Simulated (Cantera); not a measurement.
An adiabatic, constant-volume homogeneous reactor starts with 2.85 % C2H4, 20.4 % O2, 76.8 % N2, equivalence ratio 0.42, at 1523 K and 0.316 atm.

Model: GRI-Mech 3.0 (53 species, 325 reactions), integrated in Cantera. GRI-Mech 3.0 was tuned for natural gas; its chemistry of ethylene as a main component is partial and can be far from experiment.

Task: Predict: time of steepest temperature rise; temperature at 9.00 s; equilibrium temperature; x(O2) at 9.00 s; x(O) at 9.00 s; x(H2O) at 9.00 s; x(NO) at 9.00 s.

Result: time of steepest temperature rise: 0.117 ms
temperature at 9.00 s: 2517 K
equilibrium temperature: 2517 K
x(O2) at 9.00 s: 0.107 (gas-phase equilibrium 0.107)
x(O) at 9.00 s: 0.00708 (gas-phase equilibrium 0.00708)
x(H2O) at 9.00 s: 0.0491 (gas-phase equilibrium 0.0491)
x(NO) at 9.00 s: 0.0166 (gas-phase equilibrium 0.0166)
